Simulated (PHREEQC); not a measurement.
# Reverse-osmosis reject: an equilibrium model

A made-up water analysis in mg/kgw, 14 °C, pH 6.94: Na 1690; K 66.5; Ca 150; Mg 347; Cl 3470; S(6) as SO4 639; Alkalinity as HCO3 0.000573; Ba 2.75; Si as SiO2 0.73.

Valence states are taken as typed.

All values are PHREEQC results (Pitzer model, pitzer.dat), not measurements.

This is a speciation only: nothing precipitates in the calculation.

Q: Estimate the specific conductance, charge-balance error, osmotic coefficient.

A: specific conductance 8550 µS/cm; charge-balance error 0.1 %; osmotic coefficient 0.900.

Q: In which forms is C present?

A: HCO3- 81 %, CO2 19 % of the C.

The solution is supersaturated, for example in Barite, so a real one may precipitate; this is no full list. Constants without temperature data keep their 25 °C values here.
